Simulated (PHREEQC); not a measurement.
Solution (20 °C): 0.0015 mol FeCl3, 0.015 mol CaCl2 and 0.00054 mol NaF per kg of water. Closed to the air; pH follows from the charge balance.

Model: ion-association model, phreeqc.dat, run in PHREEQC.

Task: Give the saturation index SI = log(IAP/K) of Goethite (FeOOH), Fluorite (CaF2), Fe(OH)3(a) (Fe(OH)3), Hematite (Fe2O3), before anything precipitates. Which could form?

Result: Goethite +5.78; Fluorite -2.36; Fe(OH)3(a) +0.07; Hematite +13.54. Supersaturated: Goethite, Fe(OH)3(a), Hematite. (pH 3.12.)

Fluoro complexes past AlF4- and FeF3 are missing from the database.

A positive SI says that a solid can form, not how fast.
